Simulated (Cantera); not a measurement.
A perfectly stirred reactor is fed with C2H6 : O2 : N2 = 1 : 3.18 : 12 (molar parts), equivalence ratio 1.1, at 100000 Pa; it is adiabatic with a 798 K inlet, and is followed from long to short residence time, starting on the burning branch (τ in s: 0.16, 0.064, 0.026, 0.011, 0.0045, 0.0019, 0.00076, 0.00031, 0.00013, 5.3e-05, 2.2e-05, 9.1e-06, 3.7e-06).

Model: GRI-Mech 3.0 (53 species, 325 reactions), integrated in Cantera.

Question: What does this change do: C2H6 1 to 0.79 parts?

Answer: 
```csv
quantity,before,after
"blow-out, bracketed by the residence times tried","burning at 53.0 µs, out at 22.0 µs","burning at 53.0 µs, out at 22.0 µs"
x(C2H6) at τ = 0.160 s,4.79e-8,5.53e-8
x(O2) at τ = 0.160 s,0.00505,0.0272
x(H2) at τ = 0.160 s,0.0133,0.00313
x(HO2) at τ = 0.160 s,1.08e-6,2.77e-6
x(O) at τ = 0.160 s,0.00105,0.00151
x(C2H6) at τ = 0.760 ms,9.24e-6,9.68e-6
x(O2) at τ = 0.760 ms,0.0135,0.0373
x(H2) at τ = 0.760 ms,0.0188,0.00805
x(HO2) at τ = 0.760 ms,2.77e-6,5.21e-6
x(O) at τ = 0.760 ms,0.00385,0.00536
```

Question: What does this change do: O2 3.18 to 2.4 parts?

Answer: 
```json
[
 {"quantity": "blow-out, bracketed by the residence times tried", "before": "burning at 53.0 µs, out at 22.0 µs", "after": "burning at 0.130 ms, out at 53.0 µs"},
 {"quantity": "x(C2H6) at τ = 0.160 s", "before": "4.79e-8", "after": "3.33e-7"},
 {"quantity": "x(O2) at τ = 0.160 s", "before": "0.00505", "after": "4.62e-5"},
 {"quantity": "x(H2) at τ = 0.160 s", "before": "0.0133", "after": "0.0502"},
 {"quantity": "x(HO2) at τ = 0.160 s", "before": "1.08e-6", "after": "1.27e-8"},
 {"quantity": "x(O) at τ = 0.160 s", "before": "0.00105", "after": "1.51e-5"},
 {"quantity": "x(C2H6) at τ = 0.760 ms", "before": "9.24e-6", "after": "4.14e-5"},
 {"quantity": "x(O2) at τ = 0.760 ms", "before": "0.0135", "after": "0.00221"},
 {"quantity": "x(H2) at τ = 0.760 ms", "before": "0.0188", "after": "0.0478"},
 {"quantity": "x(HO2) at τ = 0.760 ms", "before": "2.77e-6", "after": "7.44e-7"},
 {"quantity": "x(O) at τ = 0.760 ms", "before": "0.00385", "after": "0.000177"}
]
```
